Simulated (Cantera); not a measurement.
Standard-state values (1 bar) from the NASA 1993 polynomials, evaluated with Cantera. Values are per mole of reaction as written; species without (g) are pure solids or liquids, kept so even where they would boil at 1 bar.

6 Li(g) + O3(g) + 3 H2O(g) ⇌ 6 LiOH

| T (K) | ΔH° (kJ) | ΔS° (J/K) | ΔG° (kJ) | log10 K | condensed phases |
|---|---|---|---|---|---|
| 300 | ? | ? | ? | ? | LiOH(s) |
| 398 | -3276.2 | -1364.8 | -2733.0 | 358.69 | LiOH(s) |
| 548 | -3261.6 | -1334.0 | -2530.6 | 241.21 | LiOH(s) |
| 698 | -3242.2 | -1302.8 | -2332.9 | 174.57 | LiOH(s) |
| 848 | -3086.5 | -1095.3 | -2157.7 | 132.90 | LiOH(l) |
| 998 | ? | ? | ? | ? | LiOH(l) |
| 1148 | ? | ? | ? | ? | LiOH(l) |
| 1298 | -2989.5 | -1003.3 | -1687.2 | 67.90 | LiOH(l) |

Problem. What belongs in the gaps?

Solution. 
- 300, ΔH° (kJ): -3281.7
- 300, ΔS° (J/K): -1380.3
- 300, ΔG° (kJ): -2867.6
- 300, log10 K: 499.29
- 998, ΔH° (kJ): -3053.2
- 998, ΔS° (J/K): -1059.2
- 998, ΔG° (kJ): -1996.2
- 998, log10 K: 104.48
- 1148, ΔH° (kJ): -3020.9
- 1148, ΔS° (J/K): -1029.0
- 1148, ΔG° (kJ): -1839.6
- 1148, log10 K: 83.70
